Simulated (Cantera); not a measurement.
Cantera run:

```python
import numpy as np
import cantera as ct

gas_names = """
    Fe FeO Fe(OH)2 H HO2 H2 H2O H2O2 H2S H2SO4 O OH O2 O3 S SH SO SO2 SO3 S2 S2O S8
""".split()
cond_names = """
    Fe(a) Fe(c) Fe(d) Fe(L) FeO(s) FeO(L) Fe(OH)2(s) Fe(OH)3(s) FeS(a) FeS(b) FeS(c) FeS(L) FeSO4(s)
    FeS2(s) Fe2O3(s) Fe2S3O12(s) Fe3O4(s) H2O(s) H2O(L) H2SO4(L) S(cr1) S(cr2) S(L)
""".split()


# ... load() reads the species with a 1 bar reference pressure and builds the phases ...
atoms = {
    'Fe2O3': {'Fe': 2, 'O': 3},
    'SO2': {'S': 1, 'O': 2},
    'O2': {'O': 2},
    'H2S': {'H': 2, 'S': 1},
}
top_T = {'FeSO4(s)': 950, 'FeS2(s)': 1010, 'Fe2O3(s)': 1830, 'Fe2S3O12(s)': 1100, 'Fe3O4(s)': 1870}  # K; cautious upper limits of use, not melting points


# ... equilibrate(T, P, feed) seeds the gas with the atoms and calls Mixture.equilibrate('TP', solver="vcs", rtol=1e-11, max_steps=5000) ...
results = []
feed = {'Fe2O3': 1, 'SO2': 0.68, 'O2': 6.5, 'H2S': 0.1}  # mol
for P in [1000, 3000, 8800, 26000, 77000, 230000, 680000, 2000000]:
    for T in [1050, 1100, 1150, 1200, 1250, 1300, 1350, 1400, 1450, 1500, 1550]:
        mix = equilibrate(T, P, feed)
        results.append((T, P, feed, dict(zip(mix.species_names, mix.species_moles))))

for T, P, feed, n in results:
    print(f"{T:7g} {P:10.4g}  " + (" + ".join(c for c in cond_names if n.get(c, 0) > 1e-12) or "gas only"))
```

Output:

```
   1050       1000  Fe2O3(s)
   1100       1000  Fe2O3(s)
   1150       1000  Fe2O3(s)
   1200       1000  Fe2O3(s)
   1250       1000  Fe2O3(s)
   1300       1000  Fe2O3(s)
   1350       1000  Fe2O3(s)
   1400       1000  Fe2O3(s)
   1450       1000  Fe2O3(s)
   1500       1000  Fe2O3(s)
   1550       1000  Fe3O4(s)
   1050       3000  Fe2O3(s)
   1100       3000  Fe2O3(s)
   1150       3000  Fe2O3(s)
   1200       3000  Fe2O3(s)
   1250       3000  Fe2O3(s)
   1300       3000  Fe2O3(s)
   1350       3000  Fe2O3(s)
   1400       3000  Fe2O3(s)
   1450       3000  Fe2O3(s)
   1500       3000  Fe2O3(s)
   1550       3000  Fe2O3(s)
   1050       8800  Fe2O3(s)
   1100       8800  Fe2O3(s)
   1150       8800  Fe2O3(s)
   1200       8800  Fe2O3(s)
   1250       8800  Fe2O3(s)
   1300       8800  Fe2O3(s)
   1350       8800  Fe2O3(s)
   1400       8800  Fe2O3(s)
   1450       8800  Fe2O3(s)
   1500       8800  Fe2O3(s)
   1550       8800  Fe2O3(s)
   1050    2.6e+04  Fe2O3(s)
   1100    2.6e+04  Fe2O3(s)
   1150    2.6e+04  Fe2O3(s)
   1200    2.6e+04  Fe2O3(s)
   1250    2.6e+04  Fe2O3(s)
   1300    2.6e+04  Fe2O3(s)
   1350    2.6e+04  Fe2O3(s)
   1400    2.6e+04  Fe2O3(s)
   1450    2.6e+04  Fe2O3(s)
   1500    2.6e+04  Fe2O3(s)
   1550    2.6e+04  Fe2O3(s)
   1050    7.7e+04  Fe2O3(s)
   1100    7.7e+04  Fe2O3(s)
   1150    7.7e+04  Fe2O3(s)
   1200    7.7e+04  Fe2O3(s)
   1250    7.7e+04  Fe2O3(s)
   1300    7.7e+04  Fe2O3(s)
   1350    7.7e+04  Fe2O3(s)
   1400    7.7e+04  Fe2O3(s)
   1450    7.7e+04  Fe2O3(s)
   1500    7.7e+04  Fe2O3(s)
   1550    7.7e+04  Fe2O3(s)
   1050    2.3e+05  Fe2O3(s)
   1100    2.3e+05  Fe2O3(s)
   1150    2.3e+05  Fe2O3(s)
   1200    2.3e+05  Fe2O3(s)
   1250    2.3e+05  Fe2O3(s)
   1300    2.3e+05  Fe2O3(s)
   1350    2.3e+05  Fe2O3(s)
   1400    2.3e+05  Fe2O3(s)
   1450    2.3e+05  Fe2O3(s)
   1500    2.3e+05  Fe2O3(s)
   1550    2.3e+05  Fe2O3(s)
   1050    6.8e+05  Fe2O3(s)
   1100    6.8e+05  Fe2O3(s)
   1150    6.8e+05  Fe2O3(s)
   1200    6.8e+05  Fe2O3(s)
   1250    6.8e+05  Fe2O3(s)
   1300    6.8e+05  Fe2O3(s)
   1350    6.8e+05  Fe2O3(s)
   1400    6.8e+05  Fe2O3(s)
   1450    6.8e+05  Fe2O3(s)
   1500    6.8e+05  Fe2O3(s)
   1550    6.8e+05  Fe2O3(s)
   1050      2e+06  Fe2O3(s) + Fe2S3O12(s)
   1100      2e+06  Fe2O3(s)
   1150      2e+06  Fe2O3(s)
   1200      2e+06  Fe2O3(s)
   1250      2e+06  Fe2O3(s)
   1300      2e+06  Fe2O3(s)
   1350      2e+06  Fe2O3(s)
   1400      2e+06  Fe2O3(s)
   1450      2e+06  Fe2O3(s)
   1500      2e+06  Fe2O3(s)
   1550      2e+06  Fe2O3(s)
```

These are equilibrium values from Cantera (NASA tables, ideal gas, pure condensed phases), not measurements of a reactor. Mutual solubility and eutectic melting of coexisting phases are not modelled.
